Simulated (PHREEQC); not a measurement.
PHREEQC input (ion-association model, wateq4f.dat):

```
SOLUTION 1
  temp 40
  units mol/kgw
  pH 7 charge
  Cl 0.13
  S(6) 0.0196
  Ni 0.0026
  Mn(2) 0.017
END
```

Output (species under 1e-10 mol/kgw left out):

```
Initial solution 1.

-----------------------------Solution composition------------------------------

	Elements           Molality       Moles

	Cl                1.300e-01   1.300e-01
	Mn(2)             1.700e-02   1.700e-02
	Ni                2.600e-03   2.600e-03
	S(6)              1.960e-02   1.960e-02

----------------------------Description of solution----------------------------

                                       pH  =   1.038      Charge balance
                                       pe  =   4.000
                        Activity of water  =   0.995
                 Ionic strength (mol/kgw)  =   1.677e-01
                       Mass of water (kg)  =   1.000e+00
                 Total alkalinity (eq/kg)  =  -1.300e-01
                       Temperature (°C)  =  40.00
                  Electrical balance (eq)  =  -1.513e-15
 Percent error, 100*(Cat-|An|)/(Cat+|An|)  =  -0.00
                               Iterations  =   8
                                  Total H  = 1.111424e+02
                                  Total O  = 5.558462e+01

----------------------------Distribution of species----------------------------

                                               Log       Log       Log    mole V
   Species          Molality    Activity  Molality  Activity     Gamma  cm³/mol

   H+              1.145e-01   9.162e-02    -0.941    -1.038    -0.097      0.00
   H2O             5.551e+01   9.952e-01     1.744    -0.002     0.000     18.16
Cl            1.300e-01
   Cl-             1.272e-01   9.153e-02    -0.895    -1.038    -0.143     (0)
   MnCl+           2.304e-03   1.716e-03    -2.638    -2.765    -0.128     (0)
   NiCl+           2.123e-04   1.589e-04    -3.673    -3.799    -0.126     (0)
   MnCl2           6.597e-05   6.856e-05    -4.181    -4.164     0.017     (0)
   NiCl2           5.081e-05   5.281e-05    -4.294    -4.277     0.017     (0)
   MnCl3-          2.321e-06   1.729e-06    -5.634    -5.762    -0.128     (0)
Mn(2)         1.700e-02
   Mn+2            1.369e-02   4.602e-03    -1.864    -2.337    -0.473     (0)
   MnCl+           2.304e-03   1.716e-03    -2.638    -2.765    -0.128     (0)
   MnSO4           9.385e-04   9.755e-04    -3.028    -3.011     0.017     (0)
   MnCl2           6.597e-05   6.856e-05    -4.181    -4.164     0.017     (0)
   MnCl3-          2.321e-06   1.729e-06    -5.634    -5.762    -0.128     (0)
Ni            2.600e-03
   Ni+2            2.204e-03   6.911e-04    -2.657    -3.160    -0.504     (0)
   NiCl+           2.123e-04   1.589e-04    -3.673    -3.799    -0.126     (0)
   NiSO4           1.331e-04   1.383e-04    -3.876    -3.859     0.017     (0)
   NiCl2           5.081e-05   5.281e-05    -4.294    -4.277     0.017     (0)
   Ni(SO4)2-2      1.901e-08   5.963e-09    -7.721    -8.225    -0.504     (0)
S(6)          1.960e-02
   HSO4-           1.553e-02   1.143e-02    -1.809    -1.942    -0.133     (0)
   SO4-2           2.995e-03   9.077e-04    -2.524    -3.042    -0.518     (0)
   MnSO4           9.385e-04   9.755e-04    -3.028    -3.011     0.017     (0)
   NiSO4           1.331e-04   1.383e-04    -3.876    -3.859     0.017     (0)
   Ni(SO4)2-2      1.901e-08   5.963e-09    -7.721    -8.225    -0.504     (0)

------------------------------Saturation indices-------------------------------

  Phase               SI** log IAP   log K(313 K,   1 atm)

  Birnessite      -33.79      9.81   43.60  MnO2
  Bunsenite       -12.70     -1.09   11.61  NiO
  H2(g)           -10.08    -13.29   -3.21  H2
  H2O(g)           -1.14     -0.00    1.14  H2O
  Hausmannite     -48.21      9.28   57.50  Mn3O4
  Manganite       -20.57      4.77   25.34  MnOOH
  MnCl2:4H2O       -7.74     -4.42    3.32  MnCl2:4H2O
  MnSO4            -7.50     -5.38    2.13  MnSO4
  Morenosite       -3.96     -6.22   -2.26  NiSO4:7H2O
  Ni(OH)2         -12.96     -1.09   11.87  Ni(OH)2
  Ni4(OH)6SO4     -41.47     -9.47   32.00  Ni4(OH)6SO4
  Nsutite         -32.75      9.81   42.56  MnO2
  O2(g)           -58.22    -61.20   -2.98  O2
  Pyrochroite     -15.47     -0.27   15.20  Mn(OH)2
  Pyrolusite      -29.28      9.81   39.09  MnO2
  Retgersite       -4.21     -6.21   -2.00  NiSO4:6H2O

**For a gas, SI = log10(fugacity). Fugacity = pressure * phi / 1 atm.
  For ideal gases, phi = 1.
```

Precipitation was switched off in this run. At this temperature some constants are extrapolated from 25 °C, and those without enthalpy data are left unchanged. Rows of some solids may be left out of the saturation table. The pe isn't typed and stays at its default of 4, so the indices of metals, sulfur and redox gases mean little. Solids whose constants lack an enthalpy keep their 25 °C log K in the table.
